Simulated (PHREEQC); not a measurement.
Part of a PHREEQC output (ion-association model, phreeqc.dat) (species under 1e-09 mol/kgw left out):

```
Initial solution 1.

-----------------------------Solution composition------------------------------

	Elements           Molality       Moles

	F                 3.360e-01   3.360e-01
	N(-3)             4.800e-02   4.800e-02
	Si                8.300e-05   8.300e-05

----------------------------Description of solution----------------------------

                                       pH  =   2.134      Charge balance
                                       pe  =   4.000
    Specific Conductance (µS/cm,  25°C)  = 7065
                        Density (g/cm³)  =   0.99998
                               Volume (L)  =   1.00757
                        Activity of water  =   0.994
                 Ionic strength (mol/kgw)  =   5.674e-02
                       Mass of water (kg)  =   1.000e+00
                 Total alkalinity (eq/kg)  =  -2.880e-01
                       Temperature (°C)  =  25.00
                  Electrical balance (eq)  =  -1.279e-17
 Percent error, 100*(Cat-|An|)/(Cat+|An|)  =  -0.00
                               Iterations  =  15
                                  Total H  = 1.114921e+02
                                  Total O  = 5.550622e+01

----------------------------Distribution of species----------------------------

                                               Log       Log       Log    mole V
   Species          Molality    Activity  Molality  Activity     Gamma  cm³/mol

   H+              8.660e-03   7.349e-03    -2.062    -2.134    -0.071      0.00
   H2O             5.551e+01   9.938e-01     1.744    -0.003     0.000     18.07
F             3.360e-01
   HF              2.513e-01   2.546e-01    -0.600    -0.594     0.006     12.50
   F-              2.877e-02   2.310e-02    -1.541    -1.636    -0.095     -1.12
   HF2-            2.772e-02   2.256e-02    -1.557    -1.647    -0.089     22.26
   SiF6-2          8.300e-05   3.713e-05    -4.081    -4.430    -0.349     43.35
N(-3)         4.800e-02
   NH4+            4.800e-02   3.799e-02    -1.319    -1.420    -0.102     18.12
   NH3             2.907e-09   2.946e-09    -8.537    -8.531     0.006     24.42
Si            8.300e-05
   SiF6-2          8.300e-05   3.713e-05    -4.081    -4.430    -0.349     43.35

------------------------------Saturation indices-------------------------------

  Phase               SI** log IAP   log K(298 K,   1 atm)

  Chalcedony      -12.71    -16.26   -3.55  SiO2
  H2(g)           -12.32    -15.42   -3.10  H2
  H2O(g)           -1.51     -0.00    1.50  H2O
  NH3(g)          -10.33     -8.53    1.80  NH3
  O2(g)           -58.66    -61.55   -2.89  O2
  Quartz          -12.28    -16.26   -3.98  SiO2
  SiO2(a)         -13.55    -16.26   -2.71  SiO2

**For a gas, SI = log10(fugacity). Fugacity = pressure * phi / 1 atm.
  For ideal gases, phi = 1.
```

**Question.** What share of the F does its main species hold, and what mean charge does dissolved F carry?

**Answer.** HF holds 75 % of the F; over all its species the charge per F is -0.17.

No solid was allowed to form. Complexes and solids missing from the database can't appear. SiF6-2 is the database's only silicon fluoride. Rows of some solids may be left out of the saturation table. The pe isn't typed and stays at its default of 4, so the indices of metals, sulfur and redox gases mean little. The printed conductance leaves out ions that have no diffusion coefficient in the database.
